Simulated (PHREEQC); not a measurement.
0.026 g of hydrous ferric oxide (600 m²/g; 0.2 weak and 0.005 strong sites per Fe, Dzombak-Morel constants, diffuse double layer) in 1 kg of water with 0.001 mol/kgw of an inert sodium salt and 0.00049 mmol/kgw CuCl2 and 0.011 mmol/kgw NaH2PO4, at 25 °C; the pH is set by adding NaOH or the inert anion's acid. Oxygen alone is held at its pressure in air (log pO2 = -0.68). The system is closed to CO2. No solid was allowed to form.

The series has 13 steps of pH, from 3 to 9.

Equilibrium calculation in PHREEQC: ion-association model, wateq4f.dat.

Task: Near which pH is half of the Cu sorbed, and on which side is more sorbed?

Result: Near pH 5.3, with more sorbed at higher pH.

Task: Near which pH is half of the P sorbed, and on which side is more sorbed?

Result: Near pH 8.4, with more sorbed at lower pH.

Task: At which pH does the surface charge pass through zero?

Result: Near pH 7.6.

H3PO4, which wateq4f.dat lacks, is added to it with the constant of phreeqc.dat. The database has no phosphate complexes of Cu. The database's constant for dissolved Cu(OH)2 is higher than later reviews accept. The oxide is taken as insoluble; below pH 4 it would dissolve.
